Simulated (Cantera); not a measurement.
Standard-state values (1 bar) from the NASA 1993 polynomials, evaluated with Cantera. Values are per mole of reaction as written; species without (g) are pure solids or liquids, kept so even where they would boil at 1 bar.

O3(g) + Cr2O3 + 2 NH3(g) ⇌ 3 H2O2(g) + 2 CrN, with ΔH° = 441.7 kJ and ΔS° = 73.6 J/K at 300 K.

How far is the shortcut ΔG° ≈ ΔH°(300 K) − T·ΔS°(300 K) from the full temperature-dependent value at 648, 673, 698, 723, 748, 773, 798, 823, 848 K?


```tsv
T (K)	shortcut (kJ)	full (kJ)	difference (kJ)	difference in log10 K
648	393.9	393.8	0.1	-0.01
673	392.1	391.9	0.2	-0.01
698	390.3	390.1	0.2	-0.01
723	388.4	388.2	0.2	-0.01
748	386.6	386.4	0.2	-0.02
773	384.7	384.5	0.2	-0.02
798	382.9	382.6	0.2	-0.02
823	381.0	380.8	0.3	-0.02
848	379.2	378.9	0.3	-0.02
```
The shortcut ignores the heat-capacity change of the reaction.
